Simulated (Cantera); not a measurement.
A perfectly stirred reactor is fed with 5.81 % C₂H₄, 19.8 % O₂, 74.4 % N₂, equivalence ratio 0.88, at 1.30 bar; it is adiabatic with a 725 K inlet, and is followed from long to short residence time, starting on the burning branch (τ in s: 0.42, 0.12, 0.032, 0.009, 0.0025, 0.0007, 0.00019, 5.4e-05, 1.5e-05, 4.2e-06).

Cantera simulation using GRI-Mech 3.0 (53 species, 325 reactions); the numbers are that mechanism's predictions, not measurements. GRI-Mech 3.0 was tuned for natural gas; its chemistry of ethylene as a main component is partial and can be far from experiment.

One state of this run: T (K) = 2451; x C₂H₄ = 3.58e-6; x O₂ = 0.0307; x NO = 0.00324; x CH₂CO = 1.16e-6; x H₂O₂ = 1.30e-7; x CH₂O = 5.12e-7; x OH = 0.00894. x: mole fraction; the columns are a selection and need not sum to one.

Task: Which value of τ (s) does it belong to?
A. 0.032
B. 0.00019
C. 0.0090
D. 1.5e-5

Result: C, 0.0090
